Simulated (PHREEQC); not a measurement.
**Metal-bearing waste water (model solution)**

Solution (25 °C): 0.024 mol/kgw Pb(NO3)2, 0.0017 mol/kgw ZnCl2 and 0.032 mol/kgw HCl. Closed to the air; pH follows from the charge balance.

Model: ion-association model, wateq4f.dat, run in PHREEQC.

Each row changes one thing in this solution. No solid was allowed to form.

```csv
case,pH,ionic strength (mol/kgw),NO3- (mol/kgw),Cl- (mol/kgw),Pb+2 (mol/kgw),PbCl+ (mol/kgw),SI of Cotunnite (PbCl2),SI of Pb(OH)2 (Pb(OH)2)
as made,1.58,0.0892,0.0445,0.0288,0.0142,0.00615,-0.80,-7.26
ZnCl2 from 0.0017 to 0.017 mol/kgw,1.58,…,0.0453,0.0552,0.0120,…,-0.38,-7.37
diluted 5-fold with water,2.25,…,0.00929,0.00649,0.00391,0.000578,-2.38,-6.31
ZnCl2 left out,1.57,0.0849,0.0444,0.0260,0.0145,0.00575,-0.87,-7.25
0.0015 mol/kgw HNO3 added,1.56,0.0906,0.0459,0.0289,0.0141,0.00611,-0.80,-7.31
0.0065 mol/kgw H3PO4 added,1.56,0.0908,0.0445,0.0289,0.0142,0.00614,-0.80,-7.30
temperature from 25 to 90 °C,1.58,0.0802,…,0.0232,0.00994,0.0117,-1.94,-5.61
```

Q: Complete the blanks.

A: 
- ZnCl2 from 0.0017 to 0.017 mol/kgw, ionic strength (mol/kgw): 0.129
- ZnCl2 from 0.0017 to 0.017 mol/kgw, PbCl+ (mol/kgw): 0.00889
- diluted 5-fold with water, ionic strength (mol/kgw): 0.0200
- temperature from 25 to 90 °C, NO3- (mol/kgw): 0.0457

Some of these states are supersaturated (in Clpyromorphite, for instance). H3PO4, which wateq4f.dat lacks, is added to it with the constant of phreeqc.dat. Constants without temperature data keep their 25 °C values here. The database has no phosphate complexes of Pb, Zn.
